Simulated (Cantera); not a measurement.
Standard-state values (1 bar) from the NASA 1993 polynomials, evaluated with Cantera. Values are per mole of reaction as written; species without (g) are pure solids or liquids, kept so even where they would boil at 1 bar. ZrN: taken at fixed stoichiometry.

4 ZrN + O₂(g) = 4 Zr + 2 N₂O(g)

| T (K) | ΔH° (kJ) | ΔS° (J/K) | ΔG° (kJ) | log10 K |
|---|---|---|---|---|
| 350 | 1623.4 | 232.2 | 1542.1 | -230.14 |
| 425 | ? | ? | ? | ? |
| 500 | 1620.5 | 225.4 | 1507.8 | -157.52 |
| 575 | ? | ? | ? | ? |
| 650 | ? | ? | ? | ? |
| 725 | 1615.7 | 217.5 | 1458.0 | -105.05 |
| 800 | 1614.4 | 215.7 | 1441.8 | -94.14 |

Question: Complete the blanks.

Answer: 
- 425, ΔH° (kJ): 1622.0
- 425, ΔS° (J/K): 228.7
- 425, ΔG° (kJ): 1524.8
- 425, log10 K: -187.41
- 575, ΔH° (kJ): 1618.9
- 575, ΔS° (J/K): 222.4
- 575, ΔG° (kJ): 1491.0
- 575, log10 K: -135.44
- 650, ΔH° (kJ): 1617.3
- 650, ΔS° (J/K): 219.7
- 650, ΔG° (kJ): 1474.4
- 650, log10 K: -118.48
